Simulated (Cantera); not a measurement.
Feed: 1 mol Si, 6.7 mol HBr, 0.55 mol N2, equilibrated at 7200 Pa.

These are equilibrium values from Cantera (NASA tables, ideal gas, pure condensed phases), not measurements of a reactor. Candidate condensed phases: Br2, Si, Si3N4; 28 gas species. N2 is the only nitrogen source here; it is nearly inert below about 1500 K, so the nitride shown seldom forms there in practice. The tables' values for SiBr3 are old estimates; treat these amounts as uncertain. Kinetics and transport are ignored. All values below are at 1423 K.

Base state: HBr 0.556, H2 0.226, SiBr4 0.0798, N2 0.0748, SiBr2 0.0452, SiBr3 0.0120, Br 0.00395, SiHBr3 0.00156 (mole fractions); condensed: Si3N4(s).

Q: What changes in the equilibrium state with this change: 0.095 mol O2 added?

A: 
```csv
species,before,after
HBr,0.556,0.679
H2,0.226,0.167
SiBr4,0.0798,0.0671
SiBr2,0.0452,0.0189
SiBr3,0.0120,0.00712
N2,0.0748,0.0545
SiH2Br2,1.47e-5,4.53e-6
Br2,2.98e-5,6.00e-5
SiHBr3,0.00156,0.000796
Br,0.00395,0.00561
H,1.18e-5,1.01e-5
"Si3N4(s), mol",0.0272,0
"Si2N2O(s), mol",0,0.190
```
Further candidate phases: H2O, SiO2, Si2N2O.
